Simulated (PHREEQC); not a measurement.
0.094 g of hydrous ferric oxide (600 m²/g; 0.2 weak and 0.005 strong sites per Fe, Dzombak-Morel constants, diffuse double layer) in 1 kg of water with 0.005 mol/kgw of an inert sodium salt and 0.036 mmol/kgw SrCl2, 0.0046 mmol/kgw CdCl2 and 0.011 mmol/kgw NiCl2, at 25 °C; the pH is set by adding NaOH or the inert anion's acid. Oxygen alone is held at its pressure in air (log pO2 = -0.68). The system is closed to CO2. Nothing may precipitate in this run.

The series has 13 steps of pH, from 4 to 12.

The numbers come from PHREEQC with the ion-association model, wateq4f.dat.

Q: Near which pH is half of the Sr sorbed, and on which side is more sorbed?

A: Near pH 9.6, with more sorbed at higher pH.

Q: Near which pH is half of the Cd sorbed, and on which side is more sorbed?

A: Near pH 7.1, with more sorbed at higher pH.

Q: Near which pH is half of the Ni sorbed, and on which side is more sorbed?

A: Near pH 7.0, with more sorbed at higher pH.

Along this series the solution becomes supersaturated in solids that the run did not let form, among them Ni(OH)2. Complexes and solids missing from the database can't appear.
